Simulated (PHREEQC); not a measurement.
PHREEQC input (ion-association model, wateq4f.dat):

```
SOLUTION 1
  temp 25
  units mmol/kgw
  pH 7 charge
  S(6) 21.219
  Fe(2) 0.17
  Ni 0.049
END
```

Output (species under 1e-10 mol/kgw left out):

```
Initial solution 1.

-----------------------------Solution composition------------------------------

	Elements           Molality       Moles

	Fe(2)             1.700e-04   1.700e-04
	Ni                4.900e-05   4.900e-05
	S(6)              2.122e-02   2.122e-02

----------------------------Description of solution----------------------------

                                       pH  =   1.595      Charge balance
                                       pe  =   4.000
                        Activity of water  =   0.999
                 Ionic strength (mol/kgw)  =   3.845e-02
                       Mass of water (kg)  =   1.000e+00
                 Total alkalinity (eq/kg)  =  -4.200e-02
                       Temperature (°C)  =  25.00
                  Electrical balance (eq)  =   8.198e-13
 Percent error, 100*(Cat-|An|)/(Cat+|An|)  =   0.00
                               Iterations  =   9
                                  Total H  = 1.110544e+02
                                  Total O  = 5.559109e+01

----------------------------Distribution of species----------------------------

                                               Log       Log       Log    mole V
   Species          Molality    Activity  Molality  Activity     Gamma  cm³/mol

   H+              2.941e-02   2.542e-02    -1.531    -1.595    -0.063      0.00
   H2O             5.551e+01   9.991e-01     1.744    -0.000     0.000     18.07
Fe(2)         1.700e-04
   Fe+2            1.161e-04   5.976e-05    -3.935    -4.224    -0.289     (0)
   FeSO4           4.483e-05   4.523e-05    -4.348    -4.345     0.004     (0)
   FeHSO4+         9.040e-06   7.559e-06    -5.044    -5.122    -0.078     (0)
Ni            4.900e-05
   Ni+2            3.494e-05   1.708e-05    -4.457    -4.768    -0.311     (0)
   NiSO4           1.405e-05   1.417e-05    -4.852    -4.849     0.004     (0)
   Ni(SO4)2-2      6.629e-09   3.240e-09    -8.179    -8.489    -0.311     (0)
S(6)          2.122e-02
   HSO4-           1.258e-02   1.052e-02    -1.900    -1.978    -0.078     (0)
   SO4-2           8.574e-03   4.256e-03    -2.067    -2.371    -0.304     (0)
   FeSO4           4.483e-05   4.523e-05    -4.348    -4.345     0.004     (0)
   NiSO4           1.405e-05   1.417e-05    -4.852    -4.849     0.004     (0)
   FeHSO4+         9.040e-06   7.559e-06    -5.044    -5.122    -0.078     (0)
   Ni(SO4)2-2      6.629e-09   3.240e-09    -8.179    -8.489    -0.311     (0)

------------------------------Saturation indices-------------------------------

  Phase               SI** log IAP   log K(298 K,   1 atm)

  Bunsenite       -14.03     -1.58   12.45  NiO
  H2(g)           -11.19    -14.34   -3.15  H2
  H2O(g)           -1.51     -0.00    1.51  H2O
  Melanterite      -4.39     -6.60   -2.21  FeSO4:7H2O
  Morenosite       -4.78     -7.14   -2.36  NiSO4:7H2O
  Ni(OH)2         -12.38     -1.58   10.80  Ni(OH)2
  Ni4(OH)6SO4     -43.87    -11.87   32.00  Ni4(OH)6SO4
  O2(g)           -60.81    -63.70   -2.89  O2
  Retgersite       -5.10     -7.14   -2.04  NiSO4:6H2O

**For a gas, SI = log10(fugacity). Fugacity = pressure * phi / 1 atm.
  For ideal gases, phi = 1.
```

No solid was allowed to form. Rows of some solids may be left out of the saturation table. The pe isn't typed and stays at its default of 4, so the indices of metals, sulfur and redox gases mean little.
